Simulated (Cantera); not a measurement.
A perfectly stirred reactor is fed with CH4 : CO2 = 1 : 0.56 (molar parts), at 5.00 bar; it is held at 1923 K, and followed from long to short residence time.

Cantera simulation using GRI-Mech 3.0 (53 species, 325 reactions); the numbers are that mechanism's predictions, not measurements. GRI-Mech 3.0 stops at C3 and has no aromatics, soot or wall deposition, so with more carbon than oxygen in the feed, carbon stays in small species such as C2H2 where larger ones or solid carbon would form.

Q: What does this change do: pressure from 5.00 bar to 0.340 bar?

A: 
```
quantity                   before     after
-----------------------  --------  --------
x(CH4) at τ = 3.40 s       0.0134   0.00462
x(CO2) at τ = 3.40 s     0.000332   0.00101
x(H2O2) at τ = 3.40 s      <1e-12    <1e-12
x(CH2CO) at τ = 3.40 s    2.74e-6   2.73e-6
x(O2) at τ = 3.40 s        <1e-12  4.15e-12
x(CH4) at τ = 0.110 s      0.0227    0.0225
x(CO2) at τ = 0.110 s     0.00651    0.0143
x(H2O2) at τ = 0.110 s     <1e-12  2.09e-12
x(CH2CO) at τ = 0.110 s   1.43e-5   3.98e-5
x(O2) at τ = 0.110 s     1.20e-11  5.10e-10
```
